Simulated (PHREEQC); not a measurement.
PHREEQC input (ion-association model, phreeqc.dat):

```
SOLUTION 1
  temp 25
  units mol/kgw
  pH 7 charge
  Cl 0.0078
  Cu(2) 0.0039
  B 0.00017
  F 0.00068
  S(6) 0.0087
  K 0.0087
END
```

Output (species under 1e-10 mol/kgw left out):

```
Initial solution 1.

-----------------------------Solution composition------------------------------

	Elements           Molality       Moles

	B                 1.700e-04   1.700e-04
	Cl                7.800e-03   7.800e-03
	Cu(2)             3.900e-03   3.900e-03
	F                 6.800e-04   6.800e-04
	K                 8.700e-03   8.700e-03
	S(6)              8.700e-03   8.700e-03

----------------------------Description of solution----------------------------

                                       pH  =   2.227      Charge balance
                                       pe  =   4.000
    Specific Conductance (µS/cm,  25°C)  = 4277
                        Density (g/cm³)  =   0.99843
                               Volume (L)  =   1.00331
                        Activity of water  =   0.999
                 Ionic strength (mol/kgw)  =   2.964e-02
                       Mass of water (kg)  =   1.000e+00
                 Total alkalinity (eq/kg)  =  -9.380e-03
                       Temperature (°C)  =  25.00
                  Electrical balance (eq)  =  -1.735e-18
 Percent error, 100*(Cat-|An|)/(Cat+|An|)  =  -0.00
                               Iterations  =  10
                                  Total H  = 1.110223e+02
                                  Total O  = 5.554153e+01

----------------------------Distribution of species----------------------------

                                               Log       Log       Log    mole V
   Species          Molality    Activity  Molality  Activity     Gamma  cm³/mol

   H+              6.779e-03   5.929e-03    -2.169    -2.227    -0.058      0.00
   H2O             5.551e+01   9.994e-01     1.744    -0.000     0.000     18.07
B             1.700e-04
   H3BO3           1.695e-04   1.707e-04    -3.771    -3.768     0.003     39.23
   BF2(OH)2-       2.313e-07   1.967e-07    -6.636    -6.706    -0.070     (0)
   BF4-            1.656e-07   1.408e-07    -6.781    -6.851    -0.070     (0)
   BF3OH-          1.015e-07   8.635e-08    -6.993    -7.064    -0.070     (0)
   BF(OH)3-        5.392e-09   4.585e-09    -8.268    -8.339    -0.070     (0)
Cl            7.800e-03
   Cl-             7.767e-03   6.575e-03    -2.110    -2.182    -0.072     18.21
   CuCl+           3.321e-05   2.816e-05    -4.479    -4.550    -0.072      0.77
   CuCl2           9.875e-08   9.943e-08    -7.005    -7.002     0.003     31.02
Cu(2)         3.900e-03
   Cu+2            2.911e-03   1.591e-03    -2.536    -2.798    -0.262    -26.23
   CuSO4           9.538e-04   9.603e-04    -3.021    -3.018     0.003     13.09
   CuCl+           3.321e-05   2.816e-05    -4.479    -4.550    -0.072      0.77
   CuF+            2.298e-06   1.954e-06    -5.639    -5.709    -0.070     (0)
   CuCl2           9.875e-08   9.943e-08    -7.005    -7.002     0.003     31.02
   CuOH+           3.163e-09   2.682e-09    -8.500    -8.572    -0.072     (0)
F             6.800e-04
   HF              5.960e-04   6.001e-04    -3.225    -3.222     0.003     12.50
   F-              7.989e-05   6.749e-05    -4.097    -4.171    -0.073     -1.18
   CuF+            2.298e-06   1.954e-06    -5.639    -5.709    -0.070     (0)
   BF2(OH)2-       2.313e-07   1.967e-07    -6.636    -6.706    -0.070     (0)
   HF2-            1.827e-07   1.554e-07    -6.738    -6.809    -0.070     22.19
   BF4-            1.656e-07   1.408e-07    -6.781    -6.851    -0.070     (0)
   BF3OH-          1.015e-07   8.635e-08    -6.993    -7.064    -0.070     (0)
   BF(OH)3-        5.392e-09   4.585e-09    -8.268    -8.339    -0.070     (0)
K             8.700e-03
   K+              8.525e-03   7.209e-03    -2.069    -2.142    -0.073      9.13
   KSO4-           1.748e-04   1.497e-04    -3.757    -3.825    -0.067     34.24
S(6)          8.700e-03
   SO4-2           5.568e-03   2.956e-03    -2.254    -2.529    -0.275     15.04
   HSO4-           2.004e-03   1.704e-03    -2.698    -2.769    -0.070     40.41
   CuSO4           9.538e-04   9.603e-04    -3.021    -3.018     0.003     13.09
   KSO4-           1.748e-04   1.497e-04    -3.757    -3.825    -0.067     34.24

------------------------------Saturation indices-------------------------------

  Phase               SI** log IAP   log K(298 K,   1 atm)

  H2(g)           -12.50    -15.60   -3.10  H2
  H2O(g)           -1.50     -0.00    1.50  H2O
  O2(g)           -58.28    -61.17   -2.89  O2
  Sylvite          -5.22     -4.32    0.90  KCl

**For a gas, SI = log10(fugacity). Fugacity = pressure * phi / 1 atm.
  For ideal gases, phi = 1.
```

No solid was allowed to form. Complexes and solids missing from the database can't appear. Real BF4- forms and hydrolyses slowly; the run takes it at equilibrium. Rows of some solids may be left out of the saturation table. The pe isn't typed and stays at its default of 4, so the indices of metals, sulfur and redox gases mean little.
